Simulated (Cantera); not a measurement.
Cantera with NASA thermochemical tables; ideal gases at 1 bar, condensed phases pure. Values are per mole of reaction as written; species without (g) are pure solids or liquids, kept so even where they would boil at 1 bar.

**Question.** Between 350 and 750 K, where is each reaction favourable under standard conditions?
- 7 HgO + 2 NH3(g) = 3 H2O(g) + 2 NO2(g) + 7 Hg

**Answer.** 
- 7 HgO + 2 NH3(g) = 3 H2O(g) + 2 NO2(g) + 7 Hg: ΔG° is -175 kJ at 350 K and -446 kJ at 750 K; it stays negative (K > 1). ΔH° is 43 kJ and ΔS° 651 J/K at 750 K.
